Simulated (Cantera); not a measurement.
Mixture: C₂H₄ : O₂ : N₂ = 0.53 : 3.9 : 14.6 (molar parts), equivalence ratio 0.41, at 5.00 bar, adiabatic and at constant volume. Ignition delay is the time to a rise of 400 K.

Detailed kinetics in Cantera: GRI-Mech 3.0 (53 species, 325 reactions). GRI-Mech 3.0 was tuned for natural gas; its chemistry of ethylene as a main component is partial and can be far from experiment.

Problem. Predict: delay at 1200 K; delay at 1350 K; delay at 1500 K; delay at 1650 K; apparent activation energy between 1575 and 1725 K.

Solution. 
- delay at 1200 K = 0.670 ms
- delay at 1350 K = 34.9 µs
- delay at 1500 K = 11.2 µs
- delay at 1650 K = 5.82 µs
- apparent activation energy between 1575 and 1725 K = 84 kJ/mol
